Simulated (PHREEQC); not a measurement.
Part of a PHREEQC output (ion-association model, phreeqc.dat) (species under 1e-09 mol/kgw left out):

```
Initial solution 1.

-----------------------------Solution composition------------------------------

	Elements           Molality       Moles

	Ca                2.647e-03   2.647e-03
	Cl                3.472e-03   3.472e-03
	K                 1.131e-03   1.131e-03
	Li                1.832e-05   1.832e-05
	Mg                1.420e-03   1.420e-03
	Mn(2)             2.131e-05   2.131e-05
	Na                2.852e-03   2.852e-03  Charge balance
	S(6)              4.938e-03   4.938e-03

----------------------------Description of solution----------------------------

                                       pH  =   3.070
                                       pe  =  11.600
    Specific Conductance (µS/cm,  25°C)  = 1577
                        Density (g/cm³)  =   0.99781
                               Volume (L)  =   1.00305
                        Activity of water  =   1.000
                 Ionic strength (mol/kgw)  =   1.840e-02
                       Mass of water (kg)  =   1.000e+00
                 Total alkalinity (eq/kg)  =  -1.171e-03
                       Temperature (°C)  =  25.00
                  Electrical balance (eq)  =   1.002e-11
 Percent error, 100*(Cat-|An|)/(Cat+|An|)  =   0.00
                               Iterations  =   8
                                  Total H  = 1.110136e+02
                                  Total O  = 5.552597e+01

----------------------------Distribution of species----------------------------

                                               Log       Log       Log    mole V
   Species          Molality    Activity  Molality  Activity     Gamma  cm³/mol

   H+              9.536e-04   8.511e-04    -3.021    -3.070    -0.049      0.00
   H2O             5.551e+01   9.997e-01     1.744    -0.000     0.000     18.07
Ca            2.647e-03
   Ca+2            2.133e-03   1.276e-03    -2.671    -2.894    -0.223    -17.83
   CaSO4           5.106e-04   5.128e-04    -3.292    -3.290     0.002      7.50
   CaHSO4+         3.280e-06   2.869e-06    -5.484    -5.542    -0.058     (0)
Cl            3.472e-03
   Cl-             3.472e-03   3.029e-03    -2.459    -2.519    -0.059     18.17
   MnCl+           1.449e-07   1.272e-07    -6.839    -6.895    -0.057     -3.02
K             1.131e-03
   K+              1.114e-03   9.710e-04    -2.953    -3.013    -0.060      9.10
   KSO4-           1.754e-05   1.542e-05    -4.756    -4.812    -0.056     34.20
Li            1.832e-05
   Li+             1.814e-05   1.600e-05    -4.741    -4.796    -0.055     -1.31
   LiSO4-          1.798e-07   1.579e-07    -6.745    -6.802    -0.057     (0)
Mg            1.420e-03
   Mg+2            1.077e-03   6.509e-04    -2.968    -3.186    -0.219    -21.52
   MgSO4           3.435e-04   3.450e-04    -3.464    -3.462     0.002      5.84
Mn(2)         2.131e-05
   Mn+2            1.704e-05   1.031e-05    -4.768    -4.987    -0.218    -19.46
   MnSO4           4.127e-06   4.144e-06    -5.384    -5.383     0.002     22.54
   MnCl+           1.449e-07   1.272e-07    -6.839    -6.895    -0.057     -3.02
Na            2.852e-03
   Na+             2.820e-03   2.473e-03    -2.550    -2.607    -0.057     -1.33
   NaSO4-          3.186e-05   2.802e-05    -4.497    -4.553    -0.056     14.64
S(6)          4.938e-03
   SO4-2           3.813e-03   2.261e-03    -2.419    -2.646    -0.227     14.90
   CaSO4           5.106e-04   5.128e-04    -3.292    -3.290     0.002      7.50
   MgSO4           3.435e-04   3.450e-04    -3.464    -3.462     0.002      5.84
   HSO4-           2.139e-04   1.871e-04    -3.670    -3.728    -0.058     40.37
   NaSO4-          3.186e-05   2.802e-05    -4.497    -4.553    -0.056     14.64
   KSO4-           1.754e-05   1.542e-05    -4.756    -4.812    -0.056     34.20
   MnSO4           4.127e-06   4.144e-06    -5.384    -5.383     0.002     22.54
   CaHSO4+         3.280e-06   2.869e-06    -5.484    -5.542    -0.058     (0)
   LiSO4-          1.798e-07   1.579e-07    -6.745    -6.802    -0.057     (0)

------------------------------Saturation indices-------------------------------

  Phase               SI** log IAP   log K(298 K,   1 atm)

  Gypsum           -0.96     -5.54   -4.58  CaSO4:2H2O
  H2(g)           -29.39    -32.49   -3.10  H2
  H2O(g)           -1.50     -0.00    1.50  H2O
  Halite           -6.70     -5.13    1.57  NaCl
  Hausmannite     -28.23     32.80   61.03  Mn3O4
  Manganite        -9.52     15.82   25.34  MnOOH
  O2(g)           -24.51    -27.40   -2.89  O2
  Pyrochroite     -14.05      1.15   15.20  Mn(OH)2
  Pyrolusite      -10.89     30.49   41.38  MnO2:H2O
  Sylvite          -6.43     -5.53    0.90  KCl

**For a gas, SI = log10(fugacity). Fugacity = pressure * phi / 1 atm.
  For ideal gases, phi = 1.
```

**Question.** What share of the S does its main species hold, and what mean charge does dissolved S carry?

**Answer.** SO4-2 holds 77 % of the S; over all its species the charge per S is -1.60.

No solid was allowed to form. Rows of some solids may be left out of the saturation table.
